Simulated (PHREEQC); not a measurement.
0.93 g of hydrous ferric oxide (600 m²/g; 0.2 weak and 0.005 strong sites per Fe, Dzombak-Morel constants, diffuse double layer) in 1 kg of water with 0.1 mol/kgw of an inert sodium salt and 0.52 mmol/kgw CuSO4, at 25 °C; the pH is set by adding NaOH or the inert anion's acid. Oxygen alone is held at its pressure in air (log pO2 = -0.68). CO2 from the air is kept out. Precipitation was switched off in this run.

Model: ion-association model, wateq4f.dat, run in PHREEQC.

### Question
Predict S sorbed (%), Cu sorbed (%), surface charge σ (C/m²), surface potential ψ (mV) at pH = 3.67, 5.67, 7.67, 9, 10.33.

### Answer
```
pH     S sorbed (%)  Cu sorbed (%)  surface charge σ (C/m²)  surface potential ψ (mV)
-----  ------------  -------------  -----------------------  ------------------------
3.67           94.4            1.8                    0.190                       119
5.67           68.0           93.4                    0.106                        91
7.67            6.3           99.9                    0.035                        43
9               0.1           99.7                   -0.012                       -16
10.33           0.0           99.2                   -0.074                       -73
```

Along this series the solution becomes supersaturated in solids that the run did not let form, among them Tenorite. The database's constant for dissolved Cu(OH)2 is higher than later reviews accept. The oxide is taken as insoluble; below pH 4 it would dissolve.
